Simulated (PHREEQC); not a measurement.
Make-up at 33 °C: 1 mmol/kgw KHCO3, 14 mmol/kgw NaHCO3 and 160 mmol/kgw Cs2SO4. Closed to the air; pH follows from the charge balance.

All values are PHREEQC results (ion-association model, wateq4f.dat), not measurements.

Problem. Give the saturation index SI = log(IAP/K) of Nahcolite (NaHCO3), Mirabilite (Na2SO4:10H2O), before anything precipitates. Which could form?

Solution. Nahcolite -3.60; Mirabilite -4.93. All of them are undersaturated. (pH 7.93.)

A positive SI says that a solid can form, not how fast.
